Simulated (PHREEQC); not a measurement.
## City or well water (model solution)

Model water analysis in mmol/kgw, 79 °C, pH 6.7, pe 8: Na 6.51; K 0.925; Ca 0.643; Mg 0.128; Cl 1.7; S(6) 0.743; Alkalinity (meq/kgw) 1.49; Ba 0.0129; Li 0.0622; Cu(2) 0.00478; F 0.0123; Sr 0.022; N(5) 0.0792.

Valence states are taken as typed.

Computed with PHREEQC (ion-association model, wateq4f.dat).

No solid was allowed to form.

Problem. What charge-balance error does the model give?

Solution. charge-balance error 32.3 %.

Problem. In which forms is Cu present?

Solution. CuCO3 45 %, Cu+2 25 %, CuHCO3+ 12 %, Cu(OH)2 8.9 %, Cu2(OH)2+2 4.3 %, CuSO4 2.0 % of the Cu.

Examples of supersaturated solids here: Malachite, Barite. Others may be too. Complexes and solids missing from the database can't appear. Away from 25 °C the constants follow the database's enthalpies or fits; those with neither stay at their 25 °C values.
